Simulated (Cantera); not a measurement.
Ignition delay

Mixture: C2H4 : O2 : N2 = 1 : 3.61 : 13.6 (molar parts), at 1.00 bar, adiabatic and at constant pressure. Ignition delay is the time to a rise of 400 K.

Model: GRI-Mech 3.0 (53 species, 325 reactions), integrated in Cantera. GRI-Mech 3.0 was tuned for natural gas; its chemistry of ethylene as a main component is partial and can be far from experiment. Where the delays flatten at high temperature, the 400 K rule measures the pace of heat release, not the induction time.

| T0 (K) | delay (ms) |
|---|---|
| 1173 | 0.738 |
| 1223 | 0.260 |
| 1273 | 0.139 |
| 1323 | 0.0905 |
| 1373 | 0.0648 |
| 1423 | 0.0491 |
| 1473 | 0.0387 |
| 1523 | 0.0313 |
| 1573 | 0.0259 |
| 1623 | 0.0218 |

The apparent activation energy between 1523 and 1623 K comes out as 75 kJ/mol.
